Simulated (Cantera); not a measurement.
Stirred combustor or abatement burner

A perfectly stirred reactor is fed with C₂H₆ : O₂ : N₂ = 1.5 : 7.45 : 28 (molar parts), at 10.0 bar; it is adiabatic with a 475 K inlet, and is followed from long to short residence time, starting on the burning branch (τ in s: 0.049, 0.026, 0.014, 0.0072, 0.0038, 0.002, 0.0011, 0.00056, 0.0003, 0.00016, 8.3e-05, 4.4e-05).

Model: GRI-Mech 3.0 (53 species, 325 reactions), integrated in Cantera.

```tsv
τ (s)	T (K)	x C₂H₆	x O₂	x OH	x HCN	x H₂	x HO₂	x H₂O₂
0.049	2019	2.70e-7	0.0581	0.00107	2.50e-8	6.41e-5	2.48e-6	1.93e-7
0.026	2018	4.92e-7	0.0581	0.00112	2.75e-8	7.37e-5	2.67e-6	2.04e-7
0.014	2017	8.66e-7	0.0582	0.00121	3.06e-8	8.96e-5	3.00e-6	2.22e-7
0.0072	2014	1.55e-6	0.0583	0.00134	3.54e-8	0.000118	3.62e-6	2.55e-7
0.0038	2011	2.64e-6	0.0584	0.00153	4.21e-8	0.000162	4.64e-6	3.02e-7
0.0020	2005	4.42e-6	0.0586	0.00177	5.16e-8	0.000230	6.32e-6	3.71e-7
0.0011	1998	7.03e-6	0.0589	0.00204	6.33e-8	0.000323	8.77e-6	4.58e-7
0.00056	1985	1.18e-5	0.0594	0.00239	8.05e-8	0.000476	1.31e-5	5.86e-7
0.00030	1969	1.92e-5	0.0602	0.00272	1.02e-7	0.000676	1.93e-5	7.40e-7
0.00016	1945	3.21e-5	0.0615	0.00300	1.32e-7	0.000950	2.90e-5	9.38e-7
8.3e-5	1907	5.79e-5	0.0638	0.00314	1.82e-7	0.00134	4.59e-5	1.22e-6
4.4e-5	1845	0.000120	0.0682	0.00285	2.55e-7	0.00190	7.86e-5	1.65e-6
```
x: mole fraction; the columns are a selection and need not sum to one.
